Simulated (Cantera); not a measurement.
Input (Python, Cantera) and output of one run.

```python
import numpy as np
import cantera as ct

gas_names = """
    C CCL CCL2 CCL3 CCL4 CH CHCL CHCL3 CH2 CH2CL2 CH3 CH3CL CH4 C2 C2CL2 C2CL4 C2CL6 C2H C2HCL
    C2H2,acetylene C2H2,vinylidene C2H3,vinyl C2H4 C2H5 C2H6 C3 C3H3,propargyl C3H4,allene C3H4,propyne
    C3H4,cyclo- C3H5,allyl C3H6,propylene C3H6,cyclo- C3H7,n-propyl C3H7,i-propyl C3H8 C4 C4H2
    C4H4,1,3-cyclo- C4H6,butadiene C4H6,2-butyne C4H6,cyclo- C4H8,1-butene C4H8,cis2-buten
    C4H8,tr2-butene C4H8,isobutene C4H8,cyclo- C4H9,n-butyl C4H9,i-butyl C4H9,s-butyl C4H9,t-butyl
    C4H10,isobutane C4H10,n-butane C5 C5H6,1,3cyclo- C5H8,cyclo- C5H10,1-pentene C5H10,cyclo-
    C5H11,pentyl C5H11,t-pentyl C5H12,n-pentane C5H12,i-pentane CH3C(CH3)2CH3 C6H2 C6H5,phenyl C6H6
    C6H10,cyclo- C6H12,1-hexene C6H12,cyclo- C6H13,n-hexyl C7H7,benzyl C7H8 C7H14,1-heptene
    C7H15,n-heptyl C7H16,n-heptane C8H8,styrene C8H10,ethylbenz C8H16,1-octene C8H17,n-octyl
    C8H18,isooctane C8H18,n-octane C9H19,n-nonyl C10H8,naphthale C10H21,n-decyl C12H9,o-bipheny
    C12H10,bipheny CL CL2 H HCL H2 Si SiC SiC2 SiC4H12 SiCL SiCL2 SiCL3 SiCL4 SiH SiHCL3 SiH2 SiH2CL2
    SiH3 SiH3CL SiH4 Si2 Si2C Si3
""".split()
cond_names = """
    C(gr) C6H6(L) C7H8(L) C8H18(L),n-octa Si(cr) Si(L) SiC(b)
""".split()


def load(file, names, dense=False):
    # The tables refer to 1 bar. Condensed volumes are neglected.
    table = {s.name: s for s in ct.Species.list_from_file(file)}
    out = []
    for n in names:
        d = dict(table[n].input_data)
        d["thermo"] = dict(d["thermo"], **{"reference-pressure": 1e5})
        if dense:
            d["equation-of-state"] = {"model": "constant-volume", "density": "1e6 g/cm^3"}
        out.append(ct.Species.from_dict(d))
    return out


gas = ct.Solution(thermo="ideal-gas", species=load("nasa_gas.yaml", gas_names))
cond = {s.name: ct.Solution(thermo="fixed-stoichiometry", species=[s], name=s.name)
        for s in load("nasa_condensed.yaml", cond_names, dense=True)}
atoms = {
    'SiH2Cl2': {'Si': 1, 'H': 2, 'CL': 2},
    'C2H2': {'C': 2, 'H': 2},
    'H2': {'H': 2},
}
top_T = {'C(gr)': 4500, 'SiC(b)': 3050}  # K; cautious upper limits of use, not melting points


def equilibrate(T, P, feed):
    n = {}
    for name, mol in feed.items():
        for a, k in atoms[name].items():
            n[a] = n.get(a, 0.0) + k * mol
    gas.TPX = T, P, n
    mass = sum(n.values()) * gas.mean_molecular_weight
    gas.equilibrate("TP")
    valid = [c for c in cond.values() if c.min_temp <= T <= top_T.get(c.name, c.max_temp)]
    mix = ct.Mixture([(gas, mass / gas.mean_molecular_weight)] + [(c, 0.0) for c in valid])
    mix.T, mix.P = T, P
    mix.equilibrate("TP", solver="vcs", rtol=1e-11, max_steps=5000)
    return mix


results = []
feed = {'SiH2Cl2': 1, 'C2H2': 0.52, 'H2': 150}  # mol
T = 1448.15  # K
P = 7600  # Pa
mix = equilibrate(T, P, feed)
results.append((T, P, feed, dict(zip(mix.species_names, mix.species_moles))))
print(gas.report(threshold=0.0001))
for i in range(1, mix.n_phases):
    print(f"{mix.phase(i).name:16s} {mix.phase_moles(i):12.5e} mol")
```

Result:

```
       temperature   1448.2 K
          pressure   7600 Pa
           density   0.0015599 kg/m^3
  mean mol. weight   2.4714 kg/kmol
   phase of matter   gas

                          1 kg             1 kmol
                     ---------------   ---------------
          enthalpy        1.3541e+07        3.3465e+07  J
   internal energy        8.6689e+06        2.1424e+07  J
           entropy             81155        2.0057e+05  J/K
    Gibbs function       -1.0398e+08       -2.5698e+08  J
 heat capacity c_p             13023             32185  J/K
 heat capacity c_v            9658.8             23871  J/K

                      mass frac. Y      mole frac. X     chem. pot. / RT
                     ---------------   ---------------   ---------------
               CH4          0.001601        0.00024663           -44.308
               HCL           0.19339          0.013109           -39.876
                H2           0.80481            0.9866           -21.091
     [ +106 minor]        0.00020189         4.192e-05

C(gr)             1.37702e-03 mol
Si(cr)            0.00000e+00 mol
SiC(b)            9.99505e-01 mol
```

Method: chemical equilibrium by Gibbs-energy minimisation in Cantera with the NASA 1993 tables (ideal gas, pure condensed phases).
